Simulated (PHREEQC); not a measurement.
Part of a PHREEQC output (ion-association model, phreeqc.dat) (species under 1e-09 mol/kgw left out):

```
Initial solution 1.

-----------------------------Solution composition------------------------------

	Elements           Molality       Moles

	Cl                1.200e-04   1.200e-04
	F                 1.910e-03   1.910e-03
	K                 1.100e-04   1.100e-04

----------------------------Description of solution----------------------------

                                       pH  =   3.075      Charge balance
                                       pe  =   4.000
    Specific Conductance (µS/cm,  25°C)  = 360
                        Density (g/cm³)  =   0.99707
                               Volume (L)  =   1.00298
                        Activity of water  =   1.000
                 Ionic strength (mol/kgw)  =   9.811e-04
                       Mass of water (kg)  =   1.000e+00
                 Total alkalinity (eq/kg)  =  -1.920e-03
                       Temperature (°C)  =  25.00
                  Electrical balance (eq)  =  -1.002e-16
 Percent error, 100*(Cat-|An|)/(Cat+|An|)  =  -0.00
                               Iterations  =   7
                                  Total H  = 1.110144e+02
                                  Total O  = 5.550622e+01

----------------------------Distribution of species----------------------------

                                               Log       Log       Log    mole V
   Species          Molality    Activity  Molality  Activity     Gamma  cm³/mol

   H+              8.711e-04   8.423e-04    -3.060    -3.075    -0.015      0.00
   H2O             5.551e+01   9.999e-01     1.744    -0.000     0.000     18.07
Cl            1.200e-04
   Cl-             1.200e-04   1.158e-04    -3.921    -3.936    -0.015     18.07
F             1.910e-03
   HF              1.045e-03   1.046e-03    -2.981    -2.981     0.000     12.50
   F-              8.577e-04   8.278e-04    -3.067    -3.082    -0.015     -1.32
   HF2-            3.441e-06   3.321e-06    -5.463    -5.479    -0.015     22.06
K             1.100e-04
   K+              1.100e-04   1.062e-04    -3.959    -3.974    -0.015      9.01

------------------------------Saturation indices-------------------------------

  Phase               SI** log IAP   log K(298 K,   1 atm)

  H2(g)           -14.20    -17.30   -3.10  H2
  H2O(g)           -1.50     -0.00    1.50  H2O
  O2(g)           -54.89    -57.78   -2.89  O2
  Sylvite          -8.81     -7.91    0.90  KCl

**For a gas, SI = log10(fugacity). Fugacity = pressure * phi / 1 atm.
  For ideal gases, phi = 1.
```

### Question
What share of the F does its main species hold, and what mean charge does dissolved F carry?

### Answer
HF holds 55 % of the F; over all its species the charge per F is -0.45.

Precipitation was switched off in this run. Complexes and solids missing from the database can't appear. Rows of some solids may be left out of the saturation table. The pe isn't typed and stays at its default of 4, so the indices of metals, sulfur and redox gases mean little.
